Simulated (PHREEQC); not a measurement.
PHREEQC input (ion-association model, phreeqc.dat):

```
SOLUTION 1
  temp 25
  units mol/kgw
  pH 7 charge
  P 0.008
  K 0.008
  B 0.00148
  Na 0.001355
  Cl 0.000615
END
```

Output:

```
Initial solution 1.

-----------------------------Solution composition------------------------------

	Elements           Molality       Moles

	B                 1.480e-03   1.480e-03
	Cl                6.150e-04   6.150e-04
	K                 8.000e-03   8.000e-03
	Na                1.355e-03   1.355e-03
	P                 8.000e-03   8.000e-03

----------------------------Description of solution----------------------------

                                       pH  =   6.078      Charge balance
                                       pe  =   4.000
    Specific Conductance (µS/cm,  25°C)  = 935
                        Density (g/cm³)  =   0.99789
                               Volume (L)  =   1.00335
                        Activity of water  =   1.000
                 Ionic strength (mol/kgw)  =   1.008e-02
                       Mass of water (kg)  =   1.000e+00
                 Total alkalinity (eq/kg)  =   7.400e-04
                       Temperature (°C)  =  25.00
                  Electrical balance (eq)  =  -3.594e-12
 Percent error, 100*(Cat-|An|)/(Cat+|An|)  =  -0.00
                               Iterations  =   7
                                  Total H  = 1.110321e+02
                                  Total O  = 5.554266e+01

----------------------------Distribution of species----------------------------

                                               Log       Log       Log    mole V
   Species          Molality    Activity  Molality  Activity     Gamma  cm³/mol

   H+              9.149e-07   8.353e-07    -6.039    -6.078    -0.039      0.00
   OH-             1.346e-08   1.211e-08    -7.871    -7.917    -0.046     -4.03
   H2O             5.551e+01   9.997e-01     1.744    -0.000     0.000     18.07
B             1.480e-03
   H3BO3           1.479e-03   1.482e-03    -2.830    -2.829     0.001     39.23
   H2BO3-          1.133e-06   1.021e-06    -5.946    -5.991    -0.045     (0)
Cl            6.150e-04
   Cl-             6.150e-04   5.538e-04    -3.211    -3.257    -0.046     18.14
H(0)          9.857e-24
   H2              4.929e-24   4.940e-24   -23.307   -23.306     0.001     28.61
K             8.000e-03
   K+              7.992e-03   7.193e-03    -2.097    -2.143    -0.046      9.07
   KHPO4-          7.567e-06   6.846e-06    -5.121    -5.165    -0.043     38.19
Na            1.355e-03
   Na+             1.354e-03   1.222e-03    -2.868    -2.913    -0.044     -1.38
   NaHPO4-         1.286e-06   1.163e-06    -5.891    -5.934    -0.043     34.19
   NaOH            1.477e-21   1.481e-21   -20.831   -20.830     0.001     (0)
O(0)          0.000e+00
   O2              0.000e+00   0.000e+00   -45.769   -45.768     0.001     30.40
P             8.000e-03
   H2PO4-          7.259e-03   6.567e-03    -2.139    -2.183    -0.043     33.28
   HPO4-2          7.317e-04   4.881e-04    -3.136    -3.311    -0.176      6.97
   KHPO4-          7.567e-06   6.846e-06    -5.121    -5.165    -0.043     38.19
   NaHPO4-         1.286e-06   1.163e-06    -5.891    -5.934    -0.043     34.19
   H3PO4           8.058e-07   8.077e-07    -6.094    -6.093     0.001     47.41
   PO4-3           6.726e-10   2.634e-10    -9.172    -9.579    -0.407    -22.67

------------------------------Saturation indices-------------------------------

  Phase               SI** log IAP   log K(298 K,   1 atm)

  H2(g)           -20.21    -23.31   -3.10  H2
  H2O(g)           -1.50     -0.00    1.50  H2O
  Halite           -7.74     -6.17    1.57  NaCl
  O2(g)           -42.88    -45.77   -2.89  O2
  Sylvite          -6.30     -5.40    0.90  KCl

**For a gas, SI = log10(fugacity). Fugacity = pressure * phi / 1 atm.
  For ideal gases, phi = 1.
```

No solid was allowed to form. Rows of some solids may be left out of the saturation table. The pe isn't typed and stays at its default of 4, so the indices of metals, sulfur and redox gases mean little.
